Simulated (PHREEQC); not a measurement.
Predominance of Mn at 25 °C: total Mn 1e-07 mol/kgw, F 0.0092, in an inert sodium salt; pH is set by adding NaOH or an inert acid, and the ionic strength runs from 0.028 to 0.17 mol/kgw over the map. No CO2 enters from the air. The second axis is pe, inside the stability field of water, with full redox equilibrium. Only these solids could form: Pyrochroite, Pyrolusite, Manganite, Hausmannite, Bixbyite.  Each point names the form that holds most of the Mn.

Model: ion-association model, wateq4f.dat, run in PHREEQC.

**Question.** At pe = 9, how does the predominant form change with pH (grid from 1 to 11, step 1)?

**Answer.** Mn+2 at pH 1 to 7; Pyrolusite (solid) at pH 8 to 11.

**Question.** At pe = -4, how does the predominant form change with pH (grid from 5 to 13, step 1)?

**Answer.** Mn+2 at pH 5 to 10; MnOH+ at pH 11; Hausmannite (solid) at pH 12 to 13.

Phases and species missing from the database can't appear, and slow reactions may keep a real system off this map.
